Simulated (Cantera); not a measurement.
A perfectly stirred reactor is fed with C2H6 : O2 : N2 = 1 : 3.18 : 12 (molar parts), equivalence ratio 1.1, at 1.00 bar; it is adiabatic with a 775 K inlet, and is followed from long to short residence time, starting on the burning branch (τ in s: 0.2, 0.056, 0.016, 0.0046, 0.0013, 0.00038, 0.00011, 3.1e-05, 8.9e-06).

Detailed kinetics in Cantera: GRI-Mech 3.0 (53 species, 325 reactions).

| quantity | before | after |
|---|---|---|
| blow-out, bracketed by the residence times tried | burning at 31.0 µs, out at 8.90 µs | burning at 0.110 ms, out at 31.0 µs |
| x(C2H6) at τ = 0.200 s | 4.03e-8 | 5.87e-8 |
| x(O2) at τ = 0.200 s | 0.00474 | 0.00562 |
| x(CH4) at τ = 0.200 s | 1.15e-7 | 1.34e-7 |
| x(HO2) at τ = 0.200 s | 1.01e-6 | 9.56e-7 |
| x(CH2CO) at τ = 0.200 s | 1.47e-8 | 2.19e-8 |
| x(C2H6) at τ = 1.30 ms | 5.73e-6 | 8.36e-6 |
| x(O2) at τ = 1.30 ms | 0.0119 | 0.0141 |
| x(CH4) at τ = 1.30 ms | 3.53e-6 | 3.71e-6 |
| x(HO2) at τ = 1.30 ms | 2.35e-6 | 2.11e-6 |
| x(CH2CO) at τ = 1.30 ms | 2.67e-6 | 3.79e-6 |

Task: What was changed between the two runs?
(A) pressure from 1.00 bar to 5.00 bar
(B) pressure from 1.00 bar to 0.630 bar
(C) C2H6 1 to 1.3 parts
(D) N2 12 to 8.4 parts

Result: B, pressure from 1.00 bar to 0.630 bar
